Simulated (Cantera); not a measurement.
Dilute partial oxidation

An isothermal, constant-pressure homogeneous reactor starts with C2H4 : O2 : N2 = 0.0024 : 0.011 : 1 (molar parts), equivalence ratio 0.65, at 1175 K and 2.76 atm.

Model: GRI-Mech 3.0 (53 species, 325 reactions), integrated in Cantera. GRI-Mech 3.0 was tuned for natural gas; its chemistry of ethylene as a main component is partial and can be far from experiment.

```
t (s)       x C2H4     x O2     x CO2     x CH2     x HCN      x OH
--------  --------  -------  --------  --------  --------  --------
4.00e-6    0.00237   0.0109    <1e-12    <1e-12    <1e-12    <1e-12
1.80e-5    0.00237   0.0109    <1e-12    <1e-12    <1e-12    <1e-12
8.07e-5    0.00237   0.0109    <1e-12    <1e-12    <1e-12    <1e-12
0.000362   0.00237   0.0109    <1e-12    <1e-12    <1e-12  1.82e-11
0.00163   0.000916  0.00875  0.000148   1.26e-7   3.38e-9   1.32e-5
0.00731   1.28e-12  0.00496   0.00231  2.77e-11   3.35e-9   1.10e-5
0.0328      <1e-12  0.00404   0.00415    <1e-12  2.78e-10   5.12e-6
0.147       <1e-12  0.00377   0.00469    <1e-12  5.48e-11   1.88e-6
0.662       <1e-12  0.00375   0.00474    <1e-12  2.39e-11   5.97e-7
2.97        <1e-12  0.00375   0.00474    <1e-12  9.04e-12   2.79e-7
13.4        <1e-12  0.00375   0.00474    <1e-12  1.13e-12   1.38e-7
60.0        <1e-12  0.00375   0.00474    <1e-12    <1e-12   1.31e-7
```
x: mole fraction; the columns are a selection and need not sum to one.

Equilibrium at this temperature and pressure: C2H4 <1e-12, O2 0.00374, CO2 0.00474, CH2 <1e-12, HCN <1e-12, OH 1.30e-7 (gas phase only).
